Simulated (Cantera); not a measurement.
## Silicon oxide and oxynitride deposition: TEOS + O2 + N2

Feed: 1 mol TEOS, a varied amount of O2, 8.7 mol N2, held at 1.00 bar.

Method: chemical equilibrium by Gibbs-energy minimisation in Cantera with the NASA 1993 tables (ideal gas, pure condensed phases). Candidate condensed phases: C, C6H6, C7H8, C8H18, H2O, Si, SiC, SiO2, Si2N2O, Si3N4; 151 gas species. The feed counts by its element totals alone. N2 is the only nitrogen source here; it is nearly inert below about 1500 K, so the nitride shown seldom forms there in practice. Mutual solubility and eutectic melting of coexisting phases are not modelled. The tables hold silica as quartz up to 1696 K and as liquid above; real silica turns to tridymite and cristobalite and melts near 1996 K. The numbers say what is thermodynamically allowed, not how fast it happens.

Q: Map the stable condensed phases over T = 850, 950, 1050, 1150, 1250, 1350, 1450, 1550, 1650, 1750, 1850 K and n(O2) in mol = 0.13, 0.17, 0.22, 0.29, 0.37, 0.48, 0.63.

A: 
```
T in K \ n(O2) in mol
         0.13 0.17 0.22 0.29 0.37 0.48 0.63
   1850     A    A    A    B    B    B    C
   1750     C    C    C    C    C    C    C
   1650     C    C    C    C    C    C    C
   1550     C    C    C    C    C    C    C
   1450     C    C    C    C    C    C    D
   1350     E    E    E    E    E    E    E
   1250     E    E    E    E    E    E    E
   1150     E    E    E    E    E    E    E
   1050     E    E    E    E    E    E    E
    950     E    E    E    E    E    E    E
    850     E    E    E    E    E    E    E
```
A: C + SiC; B: C + SiC + Si2N2O; C: C + Si2N2O; D: C + SiO2 + Si2N2O; E: C + SiO2.
